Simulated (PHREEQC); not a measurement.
NH3 is added in steps, without added water, to 1 kg of water holding 0.24 mol/kgw HF and 0.00048 mol/kgw H2SiF6, at 28 °C. Oxygen is held at 0.21 atm. CO2 from the air is kept out. Nothing may precipitate in this run.

Base run: PHREEQC, ion-association model, phreeqc.dat. Each further column changes one thing. The table gives HF (mol/kgw).

| NH3 added (mol) | base | H2SiF6 left out | HF left out | H2SiF6 from 0.00048 to 0.000528 mol/kgw | solids may form |
|---|---|---|---|---|---|
| 0 | 0.214 | 0.214 | 0.00129 | 0.215 | 0.214 |
| 0.09531 | 0.114 | 0.113 | 1.16e-10 | 0.114 | 0.114 |
| 0.1716 | 0.0440 | 0.0433 | 6.89e-11 | 0.0441 | 0.0440 |
| 0.2669 | 1.12e-6 | 9.77e-7 | 4.77e-11 | 1.13e-6 | 1.12e-6 |
| 0.3431 | 2.67e-7 | 2.55e-7 | 3.90e-11 | 2.69e-7 | 2.67e-7 |
| 0.4384 | 1.37e-7 | 1.32e-7 | 3.23e-11 | 1.38e-7 | 1.37e-7 |
| 0.5147 | 9.86e-8 | 9.56e-8 | 2.86e-11 | 9.89e-8 | 9.86e-8 |
| 0.61 | 7.30e-8 | 7.10e-8 | 2.52e-11 | 7.32e-8 | 7.30e-8 |

SiF6-2 is the database's only silicon fluoride.  Solids allowed in the column 'solids may form': SiO2(a).
